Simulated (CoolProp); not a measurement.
A single-stage vapour-compression cycle with the fluid: evaporating at 315.15 K (dew point), condensing at 367.15 K (bubble point), superheat 2 K, subcooling 0 K, compressor efficiency 0.65, no pressure losses. The same conditions are run with several fluids, on thermodynamics alone (safety and materials aside).

Computed with CoolProp (reference Helmholtz-energy equation of state of each fluid (1-butene: Lemmon 2005; R123: Younglove 1994; R142b: Lemmon 2006; R1234ze(Z): Akasaka 2019; hexamethyldisiloxane (MM): Thol 2016; R365MFC: Lemmon 2016)).

```json
[
 {"fluid": "1-butene", "cooling COP": "2.78", "pressure ratio": "3.29", "discharge temperature (K)": "376.7", "refrigerating effect (kJ/kg)": "209", "volumetric capacity (kJ/m³)": "2430"},
 {"fluid": "R123", "cooling COP": "3.04", "pressure ratio": "…", "discharge temperature (K)": "376.0", "refrigerating effect (kJ/kg)": "109", "volumetric capacity (kJ/m³)": "1110"},
 {"fluid": "R142b", "cooling COP": "2.75", "pressure ratio": "3.34", "discharge temperature (K)": "380.3", "refrigerating effect (kJ/kg)": "115", "volumetric capacity (kJ/m³)": "…"},
 {"fluid": "R1234ze(Z)", "cooling COP": "2.88", "pressure ratio": "3.84", "discharge temperature (K)": "…", "refrigerating effect (kJ/kg)": "123", "volumetric capacity (kJ/m³)": "1830"},
 {"fluid": "hexamethyldisiloxane (MM)", "cooling COP": "2.67", "pressure ratio": "6.70", "discharge temperature (K)": "367.2", "refrigerating effect (kJ/kg)": "119", "volumetric capacity (kJ/m³)": "92.8"},
 {"fluid": "R365MFC", "cooling COP": "2.85", "pressure ratio": "4.69", "discharge temperature (K)": "367.1", "refrigerating effect (kJ/kg)": "113", "volumetric capacity (kJ/m³)": "717"}
]
```

### Question
Some entries are withheld; supply them.

### Answer

- R123, pressure ratio: 4.16
- R142b, volumetric capacity (kJ/m³): 2780
- R1234ze(Z), discharge temperature (K): 378.8

The compression ends wet for: hexamethyldisiloxane (MM); R365MFC.
